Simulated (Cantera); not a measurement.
Dilute partial oxidation

An isothermal, constant-pressure homogeneous reactor starts with 0.662 % C2H6, 0.475 % O2, 98.9 % N2, equivalence ratio 4.9, at 1550 K and 1.00 bar.

Detailed kinetics in Cantera: GRI-Mech 3.0 (53 species, 325 reactions). GRI-Mech 3.0 stops at C3 and has no aromatics, soot or wall deposition, so with more carbon than oxygen in the feed, carbon stays in small species such as C2H2 where larger ones or solid carbon would form.

```json
[
 {"t (s)": "4.00e-5", "x C2H6": "0.00597", "x O2": "0.00472", "x HO2": "1.46e-6", "x H2O": "2.90e-5", "x CO": "3.98e-6", "x CO2": "1.32e-6", "x HCN": "4.04e-9"},
 {"t (s)": "0.000189", "x C2H6": "0.00218", "x O2": "0.00421", "x HO2": "2.27e-6", "x H2O": "0.000532", "x CO": "0.000293", "x CO2": "3.17e-5", "x HCN": "2.51e-7"},
 {"t (s)": "0.000894", "x C2H6": "2.73e-5", "x O2": "0.00159", "x HO2": "4.27e-7", "x H2O": "0.00263", "x CO": "0.00303", "x CO2": "0.000218", "x HCN": "3.29e-6"},
 {"t (s)": "0.00423", "x C2H6": "6.14e-6", "x O2": "0.000329", "x HO2": "4.78e-8", "x H2O": "0.00380", "x CO": "0.00425", "x CO2": "0.000322", "x HCN": "5.83e-6"},
 {"t (s)": "0.0200", "x C2H6": "1.07e-6", "x O2": "6.19e-5", "x HO2": "6.20e-9", "x H2O": "0.00405", "x CO": "0.00448", "x CO2": "0.000353", "x HCN": "6.14e-6"},
 {"t (s)": "0.0946", "x C2H6": "2.35e-7", "x O2": "5.59e-6", "x HO2": "3.85e-10", "x H2O": "0.00407", "x CO": "0.00452", "x CO2": "0.000383", "x HCN": "6.18e-6"},
 {"t (s)": "0.447", "x C2H6": "1.61e-7", "x O2": "3.06e-9", "x HO2": "<1e-12", "x H2O": "0.00397", "x CO": "0.00451", "x CO2": "0.000447", "x HCN": "6.21e-6"},
 {"t (s)": "2.11", "x C2H6": "1.02e-7", "x O2": "<1e-12", "x HO2": "<1e-12", "x H2O": "0.00367", "x CO": "0.00464", "x CO2": "0.000533", "x HCN": "6.25e-6"},
 {"t (s)": "10.0", "x C2H6": "5.28e-8", "x O2": "<1e-12", "x HO2": "<1e-12", "x H2O": "0.00293", "x CO": "0.00549", "x CO2": "0.000468", "x HCN": "6.20e-6"}
]
```
x: mole fraction; the columns are a selection and need not sum to one.

Equilibrium at this temperature and pressure: C2H6 1.61e-11, O2 <1e-12, HO2 <1e-12, H2O 1.49e-8, CO 0.00932, CO2 2.81e-9, HCN 0.00358 (gas phase only).
